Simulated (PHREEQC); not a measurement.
A solution holds 0.06 mol/kgw Pb(NO3)2, 0.012 mol/kgw NaNO3 and 0.17 mol/kgw Na2SO4, at 25 °C. Closed to the air; pH follows from the charge balance.

All values are PHREEQC results (ion-association model with the Debye-Hückel limiting law, wateq4f.dat), not measurements.

Task: Give the saturation index SI = log(IAP/K) of Pb(OH)2 (Pb(OH)2), Mirabilite (Na2SO4:10H2O), Anglesite (PbSO4), Larnakite (PbO:PbSO4), before anything precipitates. Which could form?

Result: Pb(OH)2 -2.08; Mirabilite -3.16; Anglesite +2.38; Larnakite +0.95. Supersaturated: Anglesite, Larnakite. (pH 4.51.)
